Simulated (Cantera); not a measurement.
Cantera with NASA thermochemical tables; ideal gases at 1 bar, condensed phases pure. Values are per mole of reaction as written; species without (g) are pure solids or liquids, kept so even where they would boil at 1 bar.

2 NO(g) + Hg = N2O(g) + HgO

```csv
T (K),ΔH° (kJ),ΔS° (J/K),ΔG° (kJ),log10 K
423,-191.7,-207.2,-104.0,12.85
473,___,___,___,___
523,-190.9,-205.5,-83.4,8.33
573,-190.3,-204.5,-73.1,6.67
623,-189.7,-203.4,-62.9,5.28
673,-188.9,-202.3,-52.8,4.10
723,___,___,___,___
773,___,___,___,___
```

Q: What belongs in the gaps?

A: 
- 473, ΔH° (kJ): -191.3
- 473, ΔS° (J/K): -206.4
- 473, ΔG° (kJ): -93.7
- 473, log10 K: 10.35
- 723, ΔH° (kJ): -188.2
- 723, ΔS° (J/K): -201.2
- 723, ΔG° (kJ): -42.7
- 723, log10 K: 3.09
- 773, ΔH° (kJ): -187.4
- 773, ΔS° (J/K): -200.1
- 773, ΔG° (kJ): -32.7
- 773, log10 K: 2.21
